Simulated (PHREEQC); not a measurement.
Part of a PHREEQC output (ion-association model, phreeqc.dat) (species under 1e-09 mol/kgw left out):

```
Initial solution 1.

-----------------------------Solution composition------------------------------

	Elements           Molality       Moles

	C(4)              1.351e-05   1.351e-05  Equilibrium with CO2(g)
	Cl                1.200e-02   1.200e-02
	F                 3.640e-03   3.640e-03
	N(-3)             2.200e-04   2.200e-04
	Si                2.500e-06   2.500e-06

----------------------------Description of solution----------------------------

                                       pH  =   1.963      Charge balance
                                       pe  =   4.000
    Specific Conductance (µS/cm,  25°C)  = 4763
                        Density (g/cm³)  =   0.99729
                               Volume (L)  =   1.00323
                        Activity of water  =   1.000
                 Ionic strength (mol/kgw)  =   1.224e-02
                       Mass of water (kg)  =   1.000e+00
                 Total alkalinity (eq/kg)  =  -1.542e-02
                       Total CO2 (mol/kg)  =   1.351e-05
                       Temperature (°C)  =  25.00
                  Electrical balance (eq)  =  -1.479e-14
 Percent error, 100*(Cat-|An|)/(Cat+|An|)  =  -0.00
                               Iterations  =  13
                                  Total H  = 1.110287e+02
                                  Total O  = 5.550625e+01

----------------------------Distribution of species----------------------------

                                               Log       Log       Log    mole V
   Species          Molality    Activity  Molality  Activity     Gamma  cm³/mol

   H+              1.202e-02   1.090e-02    -1.920    -1.963    -0.043      0.00
   H2O             5.551e+01   9.995e-01     1.744    -0.000     0.000     18.07
C(4)          1.351e-05
   CO2             1.351e-05   1.355e-05    -4.869    -4.868     0.001     34.43
Cl            1.200e-02
   Cl-             1.200e-02   1.070e-02    -1.921    -1.970    -0.050     18.15
F             3.640e-03
   HF              3.390e-03   3.399e-03    -2.470    -2.469     0.001     12.50
   F-              2.334e-04   2.080e-04    -3.632    -3.682    -0.050     -1.24
   HF2-            3.036e-06   2.712e-06    -5.518    -5.567    -0.049     22.14
   SiF6-2          1.823e-06   1.174e-06    -5.739    -5.930    -0.191     42.87
N(-3)         2.200e-04
   NH4+            2.200e-04   1.953e-04    -3.658    -3.709    -0.052     18.03
Si            2.500e-06
   SiF6-2          1.823e-06   1.174e-06    -5.739    -5.930    -0.191     42.87
   H4SiO4          6.767e-07   6.786e-07    -6.170    -6.168     0.001     52.08

------------------------------Saturation indices-------------------------------

  Phase               SI** log IAP   log K(298 K,   1 atm)

  Chalcedony       -2.62     -6.17   -3.55  SiO2
  CO2(g)           -3.40     -4.87   -1.47  CO2	 Pressure   0.0 atm, phi 1.000
  H2(g)           -11.97    -15.08   -3.10  H2
  H2O(g)           -1.50     -0.00    1.50  H2O
  NH3(g)          -12.79    -10.99    1.80  NH3
  O2(g)           -59.34    -62.23   -2.89  O2
  Quartz           -2.19     -6.17   -3.98  SiO2
  SiO2(a)          -3.46     -6.17   -2.71  SiO2

**For a gas, SI = log10(fugacity). Fugacity = pressure * phi / 1 atm.
  For ideal gases, phi = 1.
```

What share of the F does its main species hold, and what mean charge does dissolved F carry?

HF holds 93 % of the F; over all its species the charge per F is -0.07.

This is a speciation only: nothing precipitates in the calculation. SiF6-2 is the database's only silicon fluoride. Rows of some solids may be left out of the saturation table. The pe isn't typed and stays at its default of 4, so the indices of metals, sulfur and redox gases mean little.
